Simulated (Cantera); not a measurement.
A perfectly stirred reactor is fed with C₂H₆ : O₂ : N₂ = 1 : 2.5 : 19 (molar parts), at 1280 Torr; it is adiabatic with a 525 K inlet, and is followed from long to short residence time, starting on the burning branch (τ in s: 0.16, 0.059, 0.022, 0.0083, 0.0031, 0.0012, 0.00043, 0.00016, 6.1e-05).

Computed with Cantera and GRI-Mech 3.0 (53 species, 325 reactions).

```json
[
 {"quantity": "blow-out, bracketed by the residence times tried", "before": "burning at 8.30 ms, out at 3.10 ms", "after": "burning at 0.160 ms, out at 61.0 µs"},
 {"quantity": "x(C₂H₆) at τ = 0.160 s", "before": "2.59e-5", "after": "2.08e-7"},
 {"quantity": "x(O₂) at τ = 0.160 s", "before": "0.000861", "after": "0.00613"},
 {"quantity": "x(N₂O) at τ = 0.160 s", "before": "2.43e-9", "after": "1.70e-7"},
 {"quantity": "x(NO) at τ = 0.160 s", "before": "1.31e-6", "after": "0.000424"},
 {"quantity": "x(H₂O) at τ = 0.160 s", "before": "0.0931", "after": "0.122"},
 {"quantity": "x(C₂H₆) at τ = 3.10 ms", "before": "0.0444", "after": "5.99e-6"},
 {"quantity": "x(O₂) at τ = 3.10 ms", "before": "0.111", "after": "0.0118"},
 {"quantity": "x(N₂O) at τ = 3.10 ms", "before": "<1e-12", "after": "2.16e-7"},
 {"quantity": "x(NO) at τ = 3.10 ms", "before": "<1e-12", "after": "0.000151"},
 {"quantity": "x(H₂O) at τ = 3.10 ms", "before": "<1e-12", "after": "0.116"}
]
```

Task: What was changed between the two runs?
(A) pressure from 1280 Torr to 8250 Torr
(B) C2H6 1 to 1.3 parts
(C) inlet temperature 525 to 550 K
(D) O2 2.5 to 3.6 parts

Result: D, O2 2.5 to 3.6 parts
